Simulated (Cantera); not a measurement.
Charge: 1 mol Si, 0.14 mol CO2, 5.2 mol N2, at 1.70e-6 bar.

Method: chemical equilibrium by Gibbs-energy minimisation in Cantera with the NASA 1993 tables (ideal gas, pure condensed phases). Candidate condensed phases: C, Si, SiC, SiO2, Si2N2O, Si3N4; 34 gas species. N2 is the only nitrogen source here; it is nearly inert below about 1500 K, so the nitride shown seldom forms there in practice. Mutual solubility and eutectic melting of coexisting phases are not modelled. Rates play no part.

Over these rows the condensed part is SiC(s) + Si2N2O(s) + Si3N4(s). Partial pressures as log10 of bar:

```
T (K)  1000/T (1/K)  log p SiO  log p N2
-----  ------------  ---------  --------
1073         0.9320     -13.65     -5.77
1123         0.8905          ?     -5.77
1173         0.8525     -11.22     -5.77
1223         0.8177     -10.16     -5.77
1273         0.7855      -9.18     -5.77
1323         0.7559      -8.28     -5.77
```

Task: Fit log p(SiO) = a + b·(1000/T) to the five rows, give the apparent enthalpy, and predict the row at 1123 K.

Result: Means: 1000/T = 0.8287, log p = -10.498. Sxy = -0.564911, Sxx = 0.0185244, so b = -30.50 and a = -10.498 − (-30.50)×0.8287 = 14.78.
Apparent enthalpy: −19.145 × (-30.50) = 584 kJ/mol. With the condensed phases at unit activity, Si2N2O(s) = SiO(g) + 1/3 Si3N4(s) + 1/3 N2(g) links this pressure to the main gases: over the six rows their terms move log p by +0.00 in all, so the slope is close to that reaction's ΔH°. The five rows lie within 0.01 of the line.
Prediction at 1123 K: 14.78 + (-30.50)×0.8905 = -12.38. The computed value is -12.38, 0.00 from the line.
